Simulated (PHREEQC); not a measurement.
Part of a PHREEQC output (ion-association model, wateq4f.dat) (species under 1e-09 mol/kgw left out):

```
Initial solution 1.

-----------------------------Solution composition------------------------------

	Elements           Molality       Moles

	F                 8.200e-03   8.200e-03

----------------------------Description of solution----------------------------

                                       pH  =   2.683      Charge balance
                                       pe  =   4.000
                        Activity of water  =   1.000
                 Ionic strength (mol/kgw)  =   2.178e-03
                       Mass of water (kg)  =   1.000e+00
                 Total alkalinity (eq/kg)  =  -8.200e-03
                       Temperature (°C)  =  20.00
                  Electrical balance (eq)  =  -2.260e-14
 Percent error, 100*(Cat-|An|)/(Cat+|An|)  =  -0.00
                               Iterations  =   7
                                  Total H  = 1.110206e+02
                                  Total O  = 5.550622e+01

----------------------------Distribution of species----------------------------

                                               Log       Log       Log    mole V
   Species          Molality    Activity  Molality  Activity     Gamma  cm³/mol

   H+              2.178e-03   2.077e-03    -2.662    -2.683    -0.021      0.00
   H2O             5.551e+01   9.998e-01     1.744    -0.000     0.000     18.05
F             8.200e-03
   HF              5.769e-03   5.772e-03    -2.239    -2.239     0.000     (0)
   F-              2.133e-03   2.026e-03    -2.671    -2.693    -0.022     (0)
   H2F2            1.037e-04   1.037e-04    -3.984    -3.984     0.000     (0)
   HF2-            4.530e-05   4.302e-05    -4.344    -4.366    -0.022     (0)

------------------------------Saturation indices-------------------------------

  Phase               SI** log IAP   log K(293 K,   1 atm)

  H2(g)           -13.37    -16.49   -3.13  H2
  H2O(g)           -1.64     -0.00    1.64  H2O
  O2(g)           -58.18    -61.03   -2.85  O2

**For a gas, SI = log10(fugacity). Fugacity = pressure * phi / 1 atm.
  For ideal gases, phi = 1.
```

**Question.** What share of the F does its main species hold, and what mean charge does dissolved F carry?

**Answer.** HF holds 70 % of the F; over all its species the charge per F is -0.27.

This is a speciation only: nothing precipitates in the calculation. Rows of some solids may be left out of the saturation table. The pe isn't typed and stays at its default of 4, so the indices of metals, sulfur and redox gases mean little.
